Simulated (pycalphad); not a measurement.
# Phase fractions of Al-23.58Si-0.2123C (wt.%)

Source of the numbers: pycalphad with the COST 507 light-alloy database (1999); pressure 1 atm. The data set is of 1999 and partly superseded. Phase fractions are per mole of atoms.

```tsv
T (K)	liquid	AL4SIC4	CSI	diamond (Si)	fcc	AL8SIC7
1850	0.997	0.003	-	-	-	-
1770	0.993	0.007	-	-	-	-
1690	0.991	0.009	-	-	-	-
1610	0.990	0.010	-	-	-	-
1530	0.989	0.011	-	-	-	-
1450	0.989	0.011	-	-	-	-
1370	0.989	0.011	-	-	-	-
1290	0.990	-	0.010	-	-	-
1210	0.990	-	0.010	-	-	-
1130	0.990	-	0.010	-	-	-
1050	0.990	-	0.010	-	-	-
970	[?]	-	0.010	[?]	-	-
890	0.898	-	0.010	0.093	-	-
810	-	0.011	-	0.219	0.771	-
730	-	0.011	-	0.223	0.766	-
650	-	-	-	0.226	0.763	0.011
570	-	-	-	0.227	0.762	0.011
```

Problem. Some entries are withheld; supply them.

Solution. 
- 970, liquid: 0.958
- 970, diamond (Si): 0.032

Database names, with the compositions (at.%) that they take in these runs: AL4SIC4: Al 44 C 44 Si 11; CSI: Si 50 C 50; AL8SIC7: Al 50 C 44 Si 6.
